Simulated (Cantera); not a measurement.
Input: 1 mol SiF4, 0.22 mol C2H4, a varied amount of H2, equilibrated at 1.00 Torr.

These are equilibrium values from Cantera (NASA tables, ideal gas, pure condensed phases), not measurements of a reactor. Candidate condensed phases: C, C6H6, C7H8, C8H18, Si, SiC; 113 gas species. The tables' values for SiF2, SiF3 are old estimates. The numbers say what is thermodynamically allowed, not how fast it happens.

Stable condensed phases, one row left out:

```
T in K \ n(H2) in mol
          11  16  23  34  50  73 110
   2200    A   A   A   A   A   B   B
   2150    A   A   A   A   A   A   B
   2100    A   A   A   A   A   A   A
   2050    A   A   A   A   C   C   A
   2000    A   A   C   C   C   C   D
   1950    A   A   C   C   C   D   D
   1900    A   A   C   C   C   D   D
   1800    A   C   C   C   C   D   D
   1750    A   C   C   C   C   D   D
   1700    C   C   C   C   C   D   D
```

A: C; B: gas only; C: C + SiC; D: SiC.

### Question
Give the row for 1850 K.

### Answer
11: C; 16: C + SiC; 23: C + SiC; 34: C + SiC; 50: C + SiC; 73: SiC; 110: SiC.
